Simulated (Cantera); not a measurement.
A perfectly stirred reactor is fed with 3.00 % C2H4, 16.2 % O2, 80.8 % N2, equivalence ratio 0.56, at 4500 Torr; it is adiabatic with a 575 K inlet, and is followed from long to short residence time, starting on the burning branch (τ in s: 0.044, 0.022, 0.011, 0.0055, 0.0028, 0.0014, 0.00069, 0.00035, 0.00017, 8.7e-05, 4.3e-05, 2.2e-05, 1.1e-05).

Detailed kinetics in Cantera: GRI-Mech 3.0 (53 species, 325 reactions). GRI-Mech 3.0 was tuned for natural gas; its chemistry of ethylene as a main component is partial and can be far from experiment.

x: mole fraction; the columns are a selection and need not sum to one.

```
τ (s)    T (K)    x C2H4    x O2   x CH2CO  x H2O2     x C2H
-------  -----  --------  ------  --------  ------  --------
0.044     1699   7.10e-6  0.0721   4.11e-6     [?]  9.14e-10
0.022     1697   1.11e-5  0.0722   6.66e-6     [?]   1.44e-9
0.011     1694   1.70e-5  0.0723   1.07e-5     [?]   2.20e-9
0.0055    1689   2.59e-5  0.0725   1.69e-5     [?]   3.27e-9
0.0028    1683   3.89e-5  0.0728   2.62e-5     [?]   4.66e-9
0.0014    1672   5.93e-5  0.0733   4.09e-5     [?]   6.46e-9
0.00069   1654   9.29e-5  0.0742   6.46e-5     [?]   8.60e-9
0.00035   1627  0.000150  0.0758  0.000102     [?]   1.06e-8
0.00017   1574  0.000293  0.0791  0.000182     [?]   1.19e-8
8.7e-5     575    0.0300   0.162    <1e-12  <1e-12    <1e-12
4.3e-5     575    0.0300   0.162    <1e-12  <1e-12    <1e-12
2.2e-5     575    0.0300   0.162    <1e-12  <1e-12    <1e-12
1.1e-5     575    0.0300   0.162    <1e-12  <1e-12    <1e-12
```

Q: Complete the blanks.

A: 
- 0.044, x H2O2: 1.02e-7
- 0.022, x H2O2: 1.40e-7
- 0.011, x H2O2: 1.92e-7
- 0.0055, x H2O2: 2.61e-7
- 0.0028, x H2O2: 3.52e-7
- 0.0014, x H2O2: 4.76e-7
- 0.00069, x H2O2: 6.54e-7
- 0.00035, x H2O2: 9.10e-7
- 0.00017, x H2O2: 1.46e-6
